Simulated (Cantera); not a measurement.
## Reactions in the system Cr-N-O

Source: NASA polynomial tables (part measured, part estimated), evaluated in Cantera. Values are per mole of reaction as written; species without (g) are pure solids or liquids, kept so even where they would boil at 1 bar.

2 Cr2O3 + 2 N2(g) = 4 CrN + 3 O2(g)

```tsv
T (K)	ΔH° (kJ)	ΔS° (J/K)	ΔG° (kJ)	log10 K
898	1799.5	218.9	1603.0	-93.24
973	1799.3	218.7	1586.5	-85.17
1048	1799.1	218.5	1570.2	-78.26
1123	1799.0	218.3	1553.8	-72.27
1198	1798.8	218.2	1537.4	-67.03
1273	1798.7	218.1	1521.0	-62.41
1348	1798.7	218.1	1504.7	-58.30
1423	1798.6	218.1	1488.3	-54.63
```

3 Cr + 2 N2O(g) = NO2(g) + 3 CrN

```csv
T (K),ΔH° (kJ),ΔS° (J/K),ΔG° (kJ),log10 K
898,-469.3,-134.8,-348.2,20.25
973,-468.7,-134.2,-338.1,18.15
1048,-468.2,-133.8,-328.0,16.35
1123,-468.0,-133.6,-318.0,14.79
1198,-468.0,-133.6,-308.0,13.43
1273,-468.3,-133.8,-298.0,12.23
1348,-468.8,-134.2,-287.9,11.16
1423,-469.6,-134.8,-277.8,10.20
```
